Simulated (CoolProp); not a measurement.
A single-stage vapour-compression cycle with the fluid: evaporating at 229.15 K (dew point), condensing at 278.15 K (bubble point), superheat 0 K, subcooling 8 K, compressor efficiency 0.65, no pressure losses. The same conditions are run with several fluids, on thermodynamics alone (safety and materials aside).

Values from CoolProp's reference Helmholtz-energy equation of state of each fluid (R124: de Vries 1995; R1123: Akasaka 2020; CH3F (R41): Lemmon 2006; vinyl chloride: Thol 2022; n-perfluorobutane: Gao 2022; R152A: Outcalt 1996).

```csv
fluid,cooling COP,pressure ratio,discharge temperature (K),refrigerating effect (kJ/kg),volumetric capacity (kJ/m³)
R124,2.65,9.29,308.2,137,211
R1123,2.52,5.49,317.4,156,1640
CH3F (R41),2.41,4.72,362.3,339,3370
vinyl chloride,2.67,8.54,370.3,319,256
n-perfluorobutane,2.34,10.5,278.2,66.5,106
R152A,2.67,8.23,339.2,280,380
```

The compression ends wet for: n-perfluorobutane.
